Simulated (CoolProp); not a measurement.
The fluid at 224.02 K and 0.0258 MPa flows at 0.092 m/s in a round tube of 50 mm bore and 45 µm roughness, fully developed (64/Re and Nu = 3.66 if laminar; Colebrook and Gnielinski if turbulent). The same conditions are run with several fluids, on thermodynamics alone (safety and materials aside).

Model: reference Helmholtz-energy equation of state of each fluid (R1234yf: Lemmon 2022; R404A: Lemmon 2003; oxygen: Schmidt 1985; CH2F2 (R32): Tillner-Roth 1997; C2F6 (R116): Lemmon 2006), in CoolProp. Blends and air are pseudo-pure fits.

Question: Rank R1234yf, R404A, oxygen, CH2F2 (R32), C2F6 (R116) by Reynolds number, highest first.

Answer: C2F6 (R116) (834), R1234yf (799), R404A (673), CH2F2 (R32) (336), oxygen (126)

```tsv
fluid	Darcy friction factor	pressure drop (Pa/m)	heat-transfer coefficient (W/(m² K))	mass flow (kg/h)
R1234yf	0.0801	0.0109	0.566	1.04
R404A	0.0951	0.0110	0.579	0.890
oxygen	0.509	0.0191	1.48	0.288
CH2F2 (R32)	0.191	0.0117	0.639	0.473
C2F6 (R116)	0.0767	0.0125	0.684	1.25
```

Transport values come from each fluid's own correlations; those of R1234yf, CH2F2 (R32), C2F6 (R116) are estimates that may be off by 10 % or more.
